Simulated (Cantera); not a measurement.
Equilibrium for metals in furnace atmospheres: Pb + NH3 + CO

Feed: 1 mol Pb, 0.27 mol NH3, 12 mol CO.

Equilibrium computed with Cantera from the NASA thermochemical tables; the gas is ideal and each condensed phase is pure. Candidate condensed phases: C, C6H6, C7H8, C8H18, H2O, Pb, PbO, PbO2, Pb3O4; 139 gas species. Kinetics and transport are ignored.

Stable condensed phases:

```
T in K \ P in Pa
              10      41     160     670    2700   11000   45000  180000  740000 3000000
   1675        A       A       A       A       A       A       A       B       B       B
   1600        A       A       A       A       A       A       A       B       B       B
   1525        A       A       A       A       A       A       B       B       B       B
   1450        A       A       A       A       A       A       B       B       B       B
   1375        A       A       A       A       A       B       B       B       B       B
   1300        A       A       A       A       C       B       B       B       B       B
   1225        A       A       A       A       B       B       B       B       B       B
   1150        A       A       A       B       B       B       B       B       B       B
   1075        A       A       B       B       B       B       B       B       B       B
```

A: gas only; B: C + Pb; C: C.
